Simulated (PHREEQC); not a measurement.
## Metal-bearing waste water: an equilibrium model

Dissolve 25 mmol/kgw Al2(SO4)3, 130 mmol/kgw NiCl2 and 2.8 mmol/kgw Na2SO4 at 35 °C. Closed to the air; pH follows from the charge balance.

Model: ion-association model, wateq4f.dat, run in PHREEQC.

Give the saturation index SI = log(IAP/K) of Halite (NaCl), Morenosite (NiSO4:7H2O), before anything precipitates. Which could form?

Halite -4.83; Morenosite -1.72. All of them are undersaturated. (pH 3.62.)
